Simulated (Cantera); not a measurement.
A perfectly stirred reactor is fed with C₂H₆ : O₂ : N₂ = 1 : 5.74 : 18.9 (molar parts), equivalence ratio 0.61, at 500000 Pa; it is adiabatic with a 625 K inlet, and is followed from long to short residence time, starting on the burning branch (τ in s: 0.13, 0.057, 0.025, 0.011, 0.0048, 0.0021, 0.00093, 0.00041, 0.00018, 7.9e-05, 3.5e-05, 1.5e-05, 6.7e-06).

Detailed kinetics in Cantera: GRI-Mech 3.0 (53 species, 325 reactions).

Problem. What does this change do: inlet temperature 625 to 550 K?

Solution. 
```tsv
quantity	before	after
blow-out, bracketed by the residence times tried	burning at 35.0 µs, out at 15.0 µs	burning at 35.0 µs, out at 15.0 µs
x(C₂H₆) at τ = 0.130 s	1.01e-7	1.42e-7
x(O₂) at τ = 0.130 s	0.0848	0.0851
x(NO) at τ = 0.130 s	0.00108	0.000515
x(O) at τ = 0.130 s	0.000166	0.000115
x(HO₂) at τ = 0.130 s	3.19e-6	2.62e-6
x(C₂H₆) at τ = 0.930 ms	7.67e-6	9.42e-6
x(O₂) at τ = 0.930 ms	0.0860	0.0862
x(NO) at τ = 0.930 ms	5.79e-5	3.79e-5
x(O) at τ = 0.930 ms	0.000804	0.000719
x(HO₂) at τ = 0.930 ms	9.67e-6	1.09e-5
```
